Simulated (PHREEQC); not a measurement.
Part of a PHREEQC output (ion-association model, wateq4f.dat) (species under 1e-09 mol/kgw left out):

```
Initial solution 1.

-----------------------------Solution composition------------------------------

	Elements           Molality       Moles

	C(4)              4.123e-06   4.123e-06  Equilibrium with CO2(g)
	Cl                4.900e-04   4.900e-04
	Cu(2)             5.500e-02   5.500e-02
	F                 4.800e-02   4.800e-02
	K                 4.900e-04   4.900e-04
	S(6)              5.500e-02   5.500e-02

----------------------------Description of solution----------------------------

                                       pH  =   2.714      Charge balance
                                       pe  =   4.000
                        Activity of water  =   0.998
                 Ionic strength (mol/kgw)  =   1.218e-01
                       Mass of water (kg)  =   1.000e+00
                 Total alkalinity (eq/kg)  =  -4.800e-02
                       Total CO2 (mol/kg)  =   4.123e-06
                       Temperature (°C)  =  75.00
                  Electrical balance (eq)  =  -3.505e-12
 Percent error, 100*(Cat-|An|)/(Cat+|An|)  =  -0.00
                               Iterations  =   9
                                  Total H  = 1.110604e+02
                                  Total O  = 5.572623e+01

----------------------------Distribution of species----------------------------

                                               Log       Log       Log    mole V
   Species          Molality    Activity  Molality  Activity     Gamma  cm³/mol

   H+              2.411e-03   1.934e-03    -2.618    -2.714    -0.096      0.00
   H2O             5.551e+01   9.977e-01     1.744    -0.001     0.000     18.48
C(4)          4.123e-06
   CO2             4.114e-06   4.231e-06    -5.386    -5.374     0.012     (0)
   CuHCO3+         7.347e-09   5.504e-09    -8.134    -8.259    -0.125     (0)
   HCO3-           1.372e-09   1.040e-09    -8.863    -8.983    -0.120     (0)
Cl            4.900e-04
   Cl-             3.986e-04   2.903e-04    -3.400    -3.537    -0.138     (0)
   CuCl+           9.140e-05   6.714e-05    -4.039    -4.173    -0.134     (0)
   CuCl2           1.617e-08   1.663e-08    -7.791    -7.779     0.012     (0)
Cu(2)         5.500e-02
   Cu+2            3.059e-02   1.056e-02    -1.514    -1.976    -0.462     (0)
   CuSO4           2.248e-02   2.312e-02    -1.648    -1.636     0.012     (0)
   CuF+            1.837e-03   1.376e-03    -2.736    -2.861    -0.125     (0)
   CuCl+           9.140e-05   6.714e-05    -4.039    -4.173    -0.134     (0)
   Cu2(OH)2+2      2.894e-07   9.115e-08    -6.539    -7.040    -0.502     (0)
   CuOH+           7.416e-08   5.447e-08    -7.130    -7.264    -0.134     (0)
   CuCl2           1.617e-08   1.663e-08    -7.791    -7.779     0.012     (0)
   CuHCO3+         7.347e-09   5.504e-09    -8.134    -8.259    -0.125     (0)
F             4.800e-02
   HF              3.634e-02   3.737e-02    -1.440    -1.427     0.012     (0)
   F-              6.668e-03   4.836e-03    -2.176    -2.316    -0.140     (0)
   CuF+            1.837e-03   1.376e-03    -2.736    -2.861    -0.125     (0)
   HF2-            1.081e-03   7.840e-04    -2.966    -3.106    -0.140     (0)
   H2F2            4.985e-04   5.126e-04    -3.302    -3.290     0.012     (0)
K             4.900e-04
   K+              4.400e-04   3.204e-04    -3.357    -3.494    -0.138     (0)
   KSO4-           5.004e-05   3.792e-05    -4.301    -4.421    -0.120     (0)
S(6)          5.500e-02
   SO4-2           2.529e-02   7.979e-03    -1.597    -2.098    -0.501     (0)
   CuSO4           2.248e-02   2.312e-02    -1.648    -1.636     0.012     (0)
   HSO4-           7.176e-03   5.334e-03    -2.144    -2.273    -0.129     (0)
   KSO4-           5.004e-05   3.792e-05    -4.301    -4.421    -0.120     (0)

------------------------------Saturation indices-------------------------------

  Phase               SI** log IAP   log K(348 K,   1 atm)

  Antlerite        -5.47      2.82    8.29  Cu3(OH)4SO4
  Atacamite        -4.72      0.65    5.37  Cu2(OH)3Cl
  Azurite         -13.54    -13.04    0.50  Cu3(OH)2(CO3)2
  Brochantite      -9.07      6.27   15.34  Cu4(OH)6SO4
  Chalcanthite     -1.59     -4.08   -2.49  CuSO4:5H2O
  CO2(g)           -3.50     -5.37   -1.87  CO2
  Cu(OH)2          -3.59      3.45    7.03  Cu(OH)2
  CuCO3            -8.74    -18.37   -9.63  CuCO3
  CuF2             -4.59     -6.61   -2.02  CuF2
  CuF2:2H2O        -1.68     -6.61   -4.93  CuF2:2H2O
  CuOCuSO4         -8.41     -0.62    7.79  CuO:CuSO4
  CuSO4            -5.17     -4.07    1.10  CuSO4
  H2(g)           -13.43    -16.76   -3.34  H2
  H2O(g)           -0.40     -0.00    0.40  H2O
  Langite          -6.35      6.27   12.62  Cu4(OH)6SO4:H2O
  Malachite        -7.87     -4.80    3.07  Cu2(OH)2CO3
  Melanothallite  -11.48     -9.05    2.43  CuCl2
  O2(g)           -41.94    -45.04   -3.10  O2
  Tenorite         -2.57      3.45    6.02  CuO

**For a gas, SI = log10(fugacity). Fugacity = pressure * phi / 1 atm.
  For ideal gases, phi = 1.
```

Q: What share of the F does its main species hold, and what mean charge does dissolved F carry?

A: HF holds 76 % of the F; over all its species the charge per F is -0.12.

This is a speciation only: nothing precipitates in the calculation. Away from 25 °C the constants follow the database's enthalpies or fits; those with neither stay at their 25 °C values. Rows of some solids may be left out of the saturation table. The pe isn't typed and stays at its default of 4, so the indices of metals, sulfur and redox gases mean little. Solids whose constants lack an enthalpy keep their 25 °C log K in the table.
